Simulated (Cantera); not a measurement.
Input (Python, Cantera) and output of one run.

```python
import numpy as np
import cantera as ct

gas_names = """
    SO3 N2O NO
""".split()
cond_names = """
    Ca(a) Ca(b) Ca(L) CaS(s)
""".split()


def load(file, names, dense=False):
    # The tables refer to 1 bar. Condensed volumes are neglected.
    table = {s.name: s for s in ct.Species.list_from_file(file)}
    out = []
    for n in names:
        d = dict(table[n].input_data)
        d["thermo"] = dict(d["thermo"], **{"reference-pressure": 1e5})
        if dense:
            d["equation-of-state"] = {"model": "constant-volume", "density": "1e6 g/cm^3"}
        out.append(ct.Species.from_dict(d))
    return out


species = {s.name: s for s in load("nasa_gas.yaml", gas_names) + load("nasa_condensed.yaml", cond_names)}
# Each term lists the table entries of one substance; the one whose range holds T is used.
reactions = {
    'SO3(g) + Ca + 3 N2O(g) = 6 NO(g) + CaS':
        [(-1, ['SO3']), (-1, ['Ca(a)', 'Ca(b)', 'Ca(L)']), (-3, ['N2O']), (6, ['NO']), (1, ['CaS(s)'])],
}


def pick(names, T):
    return next(species[n] for n in names if species[n].thermo.min_temp <= T <= species[n].thermo.max_temp)


results = []
for label, terms in reactions.items():
    print(label)
    print("     T/K   dH/kJ  dS/(J/K)   dG/kJ   log10 K")
    for T in [750, 800, 850, 900, 950, 1000, 1050, 1100]:
        used = [(nu, pick(names, T)) for nu, names in terms]
        dH = sum(nu * s.thermo.h(T) for nu, s in used) / 1e6
        dS = sum(nu * s.thermo.s(T) for nu, s in used) / 1e3
        dG = dH - T * dS / 1e3
        logK = -dG * 1e6 / (ct.gas_constant * T * np.log(10))
        results.append((label, T, dH, dS, dG, logK, [s.name for _, s in used]))
        print(f"{T:8g} {dH:8.1f} {dS:8.1f} {dG:8.1f} {logK:8.2f}")
```

It prints:

```
SO3(g) + Ca + 3 N2O(g) = 6 NO(g) + CaS
     T/K   dH/kJ  dS/(J/K)   dG/kJ   log10 K
     750    226.6    368.2    -49.5     3.45
     800    226.1    367.6    -67.9     4.43
     850    225.6    366.9    -86.3     5.30
     900    224.9    366.1   -104.6     6.07
     950    224.2    365.4   -122.9     6.76
    1000    223.5    364.6   -141.1     7.37
    1050    222.6    363.8   -159.3     7.93
    1100    221.7    362.9   -177.5     8.43
```

Cantera with NASA thermochemical tables; ideal gases at 1 bar, condensed phases pure. Condensed species are held in their standard states even where they would react or evaporate.
